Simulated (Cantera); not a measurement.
# Reactions in the system H-N-O-Zr

Source: NASA polynomial tables (part measured, part estimated), evaluated in Cantera. Values are per mole of reaction as written; species without (g) are pure solids or liquids, kept so even where they would boil at 1 bar. ZrN: taken at fixed stoichiometry.

6 H₂O(g) + 7 ZrN → 4 NH₃(g) + 3 NO₂(g) + 7 Zr

| T (K) | ΔH° (kJ) | ΔS° (J/K) | ΔG° (kJ) | log10 K | condensed phases |
|---|---|---|---|---|---|
| 1250 | 3919.2 | 321.6 | 3517.2 | -146.97 | ZrN(s), Zr(β) |
| 1400 | 3913.3 | 317.1 | 3469.3 | -129.44 | ZrN(s), Zr(β) |
| 1550 | 3907.4 | 313.1 | 3422.1 | -115.32 | ZrN(s), Zr(β) |
| 1700 | 3901.7 | 309.6 | 3375.4 | -103.71 | ZrN(s), Zr(β) |
| 1850 | 3896.4 | 306.7 | 3329.2 | -94.00 | ZrN(s), Zr(β) |
| 2000 | 3891.8 | 304.2 | 3283.3 | -85.75 | ZrN(s), Zr(β) |
| 2150 | 4035.5 | 371.8 | 3236.1 | -78.62 | ZrN(s), Zr(l) |
| 2300 | 4037.5 | 372.7 | 3180.3 | -72.22 | ZrN(s), Zr(l) |

4 NH₃(g) + 3 ZrO₂(g) → 4 N(g) + 3 Zr + 6 H₂O(g)

```
T (K)  ΔH° (kJ)  ΔS° (J/K)  ΔG° (kJ)  log10 K  condensed phases
-----  --------  ---------  --------  -------  ----------------
1250     1531.7      346.8    1098.3   -45.89             Zr(β)
1400     1534.8      349.1    1046.1   -39.03             Zr(β)
1550     1538.0      351.3     993.6   -33.48             Zr(β)
1700     1541.7      353.5     940.7   -28.90             Zr(β)
1850     1545.8      355.8     887.5   -25.06             Zr(β)
2000     1550.6      358.3     834.0   -21.78             Zr(β)
2150     1619.5      390.8     779.3   -18.93             Zr(l)
2300     1628.1      394.7     720.4   -16.36             Zr(l)
```
